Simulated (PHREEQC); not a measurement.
**Brine**

Consider water at 25 °C with 0.52 mol/kgw H2SO4 and 0.76 mol/kgw MgCl2. Closed to the air; pH follows from the charge balance.

The numbers come from PHREEQC with the Pitzer model, pitzer.dat.

Question: Give the saturation index SI = log(IAP/K) of Bischofite (MgCl2:6H2O), Epsomite (MgSO4:7H2O), Kieserite (MgSO4:H2O), Hexahydrite (MgSO4:6H2O), before anything precipitates. Which could form?

Answer: Bischofite -5.18; Epsomite -1.30; Kieserite -2.69; Hexahydrite -1.55. All of them are undersaturated. (pH -0.07.)

In brines, pH and single-ion activities rest on the MacInnes convention.

A positive SI says that a solid can form, not how fast.
